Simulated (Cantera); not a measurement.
Mixture: 9.51 % C₂H₄, 19.0 % O₂, 71.5 % N₂, equivalence ratio 1.5, at 4730 Torr, adiabatic and at constant volume. Ignition delay is the time to a rise of 400 K.

Cantera simulation using GRI-Mech 3.0 (53 species, 325 reactions); the numbers are that mechanism's predictions, not measurements. GRI-Mech 3.0 was tuned for natural gas; its chemistry of ethylene as a main component is partial and can be far from experiment.

Problem. Predict: delay at 1048 K; delay at 1148 K; delay at 1248 K; delay at 1348 K; apparent activation energy between 1298 and 1398 K.

Solution. 
| Item | Result |
|---|---|
| delay at 1048 K | 40.0 ms |
| delay at 1148 K | 3.43 ms |
| delay at 1248 K | 0.257 ms |
| delay at 1348 K | 32.7 µs |
| apparent activation energy between 1298 and 1398 K | 260 kJ/mol |
